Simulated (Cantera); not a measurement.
**Reactions in the system Cr-H-N-O**

Standard-state values (1 bar) from the NASA 1993 polynomials, evaluated with Cantera. Values are per mole of reaction as written; species without (g) are pure solids or liquids, kept so even where they would boil at 1 bar.

H2(g) + 2 N2O(g) + 8 Cr → 2 OH(g) + 4 Cr2N

```json
[
 {"T (K)": "473", "ΔH° (kJ)": "-580.8", "ΔS° (J/K)": "-117.1", "ΔG° (kJ)": "-525.4", "log10 K": "58.02"},
 {"T (K)": "523", "ΔH° (kJ)": "-579.2", "ΔS° (J/K)": "-113.9", "ΔG° (kJ)": "-519.6", "log10 K": "51.90"},
 {"T (K)": "573", "ΔH° (kJ)": "-577.6", "ΔS° (J/K)": "-111.0", "ΔG° (kJ)": "-514.0", "log10 K": "46.86"},
 {"T (K)": "623", "ΔH° (kJ)": "-576.1", "ΔS° (J/K)": "-108.5", "ΔG° (kJ)": "-508.5", "log10 K": "42.64"},
 {"T (K)": "673", "ΔH° (kJ)": "-574.6", "ΔS° (J/K)": "-106.2", "ΔG° (kJ)": "-503.2", "log10 K": "39.05"},
 {"T (K)": "723", "ΔH° (kJ)": "-573.2", "ΔS° (J/K)": "-104.1", "ΔG° (kJ)": "-497.9", "log10 K": "35.97"},
 {"T (K)": "773", "ΔH° (kJ)": "-571.7", "ΔS° (J/K)": "-102.2", "ΔG° (kJ)": "-492.7", "log10 K": "33.30"},
 {"T (K)": "823", "ΔH° (kJ)": "-570.3", "ΔS° (J/K)": "-100.4", "ΔG° (kJ)": "-487.7", "log10 K": "30.95"},
 {"T (K)": "873", "ΔH° (kJ)": "-568.8", "ΔS° (J/K)": "-98.7", "ΔG° (kJ)": "-482.7", "log10 K": "28.88"}
]
```

12 H2(g) + 3 N2O(g) + 2 CrN → 8 NH3(g) + Cr2O3

```csv
T (K),ΔH° (kJ),ΔS° (J/K),ΔG° (kJ),log10 K
473,-1539.8,-752.1,-1184.0,130.75
523,-1546.6,-765.9,-1146.1,114.46
573,-1552.9,-777.4,-1107.5,100.96
623,-1558.7,-787.1,-1068.4,89.57
673,-1564.0,-795.2,-1028.8,79.85
723,-1568.8,-802.2,-988.9,71.44
773,-1573.3,-808.2,-948.6,64.10
823,-1577.4,-813.4,-908.1,57.63
873,-1581.3,-817.9,-867.3,51.89
```
